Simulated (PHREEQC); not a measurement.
Predominance of Fe at 25 °C: total Fe 8e-08 mol/kgw, C(4) 0.0046, Br 0.00011, in an inert sodium salt; pH is set by adding NaOH or an inert acid, and the ionic strength runs from 0.024 to 0.17 mol/kgw over the map. No CO2 enters from the air. The second axis is pe, inside the stability field of water, with full redox equilibrium; C(-4) is shut off. Solids allowed: Hematite, Siderite, Magnetite. Others were left out.  Each point names the form that holds most of the Fe.

Computed with PHREEQC (ion-association model, wateq4f.dat).

### Question
Which form predominates at each of these points? (1) pH 12, pe -10 (Eh -0.59 V); (2) pH 1, pe 18 (Eh 1.06 V); (3) pH 12, pe 3 (Eh 0.18 V); (4) pH 4, pe -2 (Eh -0.12 V); (5) pH 10, pe -8 (Eh -0.47 V); (6) pH 1, pe 17 (Eh 1.01 V); (7) pH 3, pe 1 (Eh 0.06 V).

### Answer
(1) Magnetite (solid); (2) Fe+3; (3) Hematite (solid); (4) Fe+2; (5) Magnetite (solid); (6) Fe+3; (7) Fe+2.

Phases and species missing from the database can't appear, and slow reactions may keep a real system off this map.  Solid Fe(OH)2 and iron metal are not in the database. Bromine and chlorine redox is not in the database.
